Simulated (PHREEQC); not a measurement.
PHREEQC input (ion-association model, phreeqc.dat):

```
SOLUTION 1
  temp 20
  units mol/kgw
  pH 7 charge
  N(5) 0.56
  Cu(2) 0.28
  S(6) 9.5e-05
  Cl 0.061
  Na 0.061
END
```

Output (species under 1e-12 mol/kgw left out):

```
Initial solution 1.

-----------------------------Solution composition------------------------------

	Elements           Molality       Moles

	Cl                6.100e-02   6.100e-02
	Cu(2)             2.800e-01   2.800e-01
	N(5)              5.600e-01   5.600e-01
	Na                6.100e-02   6.100e-02
	S(6)              9.500e-05   9.500e-05

----------------------------Description of solution----------------------------

                                       pH  =   3.794      Charge balance
                                       pe  =   4.000
    Specific Conductance (µS/cm,  20°C)  = 38482
                        Density (g/cm³)  =   1.04287
                               Volume (L)  =   1.01268
                        Activity of water  =   0.984
                 Ionic strength (mol/kgw)  =   8.874e-01
                       Mass of water (kg)  =   1.000e+00
                 Total alkalinity (eq/kg)  =  -1.900e-04
                       Temperature (°C)  =  20.00
                  Electrical balance (eq)  =  -1.546e-15
 Percent error, 100*(Cat-|An|)/(Cat+|An|)  =  -0.00
                               Iterations  =   9
                                  Total H  = 1.110127e+02
                                  Total O  = 5.718662e+01

----------------------------Distribution of species----------------------------

                                               Log       Log       Log    mole V
   Species          Molality    Activity  Molality  Activity     Gamma  cm³/mol

   H+              2.147e-04   1.606e-04    -3.668    -3.794    -0.126      0.00
   OH-             7.104e-11   4.193e-11   -10.148   -10.377    -0.229     -2.54
   H2O             5.551e+01   9.838e-01     1.744    -0.007     0.000     18.05
Cl            6.100e-02
   Cl-             5.417e-02   3.343e-02    -1.266    -1.476    -0.210     18.71
   CuCl+           6.721e-03   4.114e-03    -2.173    -2.386    -0.213      3.49
   CuCl2           5.698e-05   6.990e-05    -4.244    -4.156     0.089     24.79
   CuCl3-          1.238e-08   7.577e-09    -7.907    -8.121    -0.213     (0)
   CuCl4-2         6.335e-12   1.128e-12   -11.198   -11.948    -0.749     (0)
Cu(2)         2.800e-01
   Cu+2            2.731e-01   5.864e-02    -0.564    -1.232    -0.668    -25.20
   CuCl+           6.721e-03   4.114e-03    -2.173    -2.386    -0.213      3.49
   CuCl2           5.698e-05   6.990e-05    -4.244    -4.156     0.089     24.79
   CuSO4           5.645e-05   6.925e-05    -4.248    -4.160     0.089     12.42
   Cu2(OH)2+2      9.444e-06   3.408e-06    -5.025    -5.468    -0.443     (0)
   CuOH+           5.868e-06   3.592e-06    -5.231    -5.445    -0.213     (0)
   Cu(OH)2         3.747e-08   4.597e-08    -7.426    -7.338     0.089     (0)
   CuCl3-          1.238e-08   7.577e-09    -7.907    -8.121    -0.213     (0)
   CuCl4-2         6.335e-12   1.128e-12   -11.198   -11.948    -0.749     (0)
N(5)          5.600e-01
   NO3-            5.600e-01   3.168e-01    -0.252    -0.499    -0.247     29.93
Na            6.100e-02
   Na+             6.100e-02   4.438e-02    -1.215    -1.353    -0.138     -0.60
   NaSO4-          1.947e-06   1.290e-06    -5.711    -5.889    -0.179     22.39
S(6)          9.500e-05
   CuSO4           5.645e-05   6.925e-05    -4.248    -4.160     0.089     12.42
   SO4-2           3.649e-05   5.990e-06    -4.438    -5.223    -0.785     17.08
   NaSO4-          1.947e-06   1.290e-06    -5.711    -5.889    -0.179     22.39
   HSO4-           1.085e-07   8.406e-08    -6.965    -7.075    -0.111     40.67

------------------------------Saturation indices-------------------------------

  Phase               SI** log IAP   log K(293 K,   1 atm)

  H2(g)           -15.63    -18.72   -3.09  H2
  H2O(g)           -1.64     -0.01    1.63  H2O
  Halite           -4.39     -2.83    1.57  NaCl
  O2(g)           -53.75    -56.60   -2.85  O2

**For a gas, SI = log10(fugacity). Fugacity = pressure * phi / 1 atm.
  For ideal gases, phi = 1.
```

No solid was allowed to form. Ionic strength above about 0.7 mol/kgw puts this run outside the model's range. Complexes and solids missing from the database can't appear. Rows of some solids may be left out of the saturation table. The pe isn't typed and stays at its default of 4, so the indices of metals, sulfur and redox gases mean little.
